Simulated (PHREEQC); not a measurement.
Dissolve 0.2 mol HF, 0.013 mol NaF and 0.00024 mol H3PO4 per kg of water at 20 °C. It is in equilibrium with CO2 at log p = 0 (atm). Otherwise closed; pH follows from the charge balance.

Computed with PHREEQC (ion-association model, wateq4f.dat).

```tsv
quantity	before	after
pH	2.19	2.36
ionic strength (mol/kgw)	0.0203	0.0308
HF (mol/kgw)	0.111	0.110
F- (mol/kgw)	0.0143	0.0218
HF2- (mol/kgw)	0.00584	0.00888
SI of Nahcolite (NaHCO3)	-6.96	-6.50
SI of Natron (Na2CO3:10H2O)	-16.20	-15.28
```

Q: What was changed between the two runs?
A) NaF from 0.013 to 0.0117 mol/kgw
B) NaF from 0.013 to 0.026 mol/kgw
C) diluted 2-fold with water
D) diluted 5-fold with water
E) HF from 0.2 to 0.4 mol/kgw

A: B, NaF from 0.013 to 0.026 mol/kgw

No solid was allowed to form. wateq4f.dat counts part of the HF as a dimer, H2F2, which phreeqc.dat doesn't know; its constant is uncertain. H3PO4, which wateq4f.dat lacks, is added to it with the constant of phreeqc.dat.
